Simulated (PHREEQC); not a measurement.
Dissolve 120 mmol/kgw CdCl2, 0.28 mmol/kgw CuCl2, 22 mmol/kgw HCl and 0.56 mmol/kgw Na2SO4 at 25 °C. Closed to the air; pH follows from the charge balance.

Equilibrium calculation in PHREEQC: ion-association model, wateq4f.dat.

Question: Give the saturation index SI = log(IAP/K) of Chalcanthite (CuSO4:5H2O), Halite (NaCl), CdOHCl (CdOHCl), before anything precipitates. Which could form?

Answer: Chalcanthite -5.54; Halite -5.66; CdOHCl -4.99. All of them are undersaturated. (pH 1.75.)
